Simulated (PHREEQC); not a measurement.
Part of a PHREEQC output (ion-association model, phreeqc.dat) (species under 1e-09 mol/kgw left out):

```
Initial solution 1.

-----------------------------Solution composition------------------------------

	Elements           Molality       Moles

	P                 5.000e-02   5.000e-02
	S(6)              2.000e-03   2.000e-03

----------------------------Description of solution----------------------------

                                       pH  =   1.883      Charge balance
                                       pe  =   4.000
    Specific Conductance (µS/cm,  85°C)  = 13811
                        Density (g/cm³)  =   0.97137
                               Volume (L)  =   1.03472
                        Activity of water  =   0.999
                 Ionic strength (mol/kgw)  =   1.515e-02
                       Mass of water (kg)  =   1.000e+00
                 Total alkalinity (eq/kg)  =  -5.400e-02
                       Temperature (°C)  =  85.00
                  Electrical balance (eq)  =  -1.670e-12
 Percent error, 100*(Cat-|An|)/(Cat+|An|)  =  -0.00
                               Iterations  =  10
                                  Total H  = 1.111664e+02
                                  Total O  = 5.571422e+01

----------------------------Distribution of species----------------------------

                                               Log       Log       Log    mole V
   Species          Molality    Activity  Molality  Activity     Gamma  cm³/mol

   H+              1.475e-02   1.309e-02    -1.831    -1.883    -0.052      0.00
   H2O             5.551e+01   9.989e-01     1.744    -0.000     0.000     18.60
P             5.000e-02
   H3PO4           3.765e-02   3.778e-02    -1.424    -1.423     0.002     49.16
   H2PO4-          1.235e-02   1.080e-02    -1.908    -1.966    -0.058     31.26
   HPO4-2          1.166e-07   6.779e-08    -6.933    -7.169    -0.235      2.72
S(6)          2.000e-03
   HSO4-           1.602e-03   1.393e-03    -2.795    -2.856    -0.061     41.32
   SO4-2           3.981e-04   2.312e-04    -3.400    -3.636    -0.236     15.13

------------------------------Saturation indices-------------------------------

  Phase               SI** log IAP   log K(358 K,   1 atm)

  H2(g)           -12.01    -15.13   -3.12  H2
  H2O(g)           -0.25     -0.00    0.25  H2O
  O2(g)           -42.89    -46.00   -3.11  O2

**For a gas, SI = log10(fugacity). Fugacity = pressure * phi / 1 atm.
  For ideal gases, phi = 1.
```

Q: What share of the S does its main species hold, and what mean charge does dissolved S carry?

A: HSO4- holds 80 % of the S; over all its species the charge per S is -1.20.

This is a speciation only: nothing precipitates in the calculation. At this temperature some constants are extrapolated from 25 °C, and those without enthalpy data are left unchanged. Rows of some solids may be left out of the saturation table. The pe isn't typed and stays at its default of 4, so the indices of metals, sulfur and redox gases mean little. Solids whose constants lack an enthalpy keep their 25 °C log K in the table.
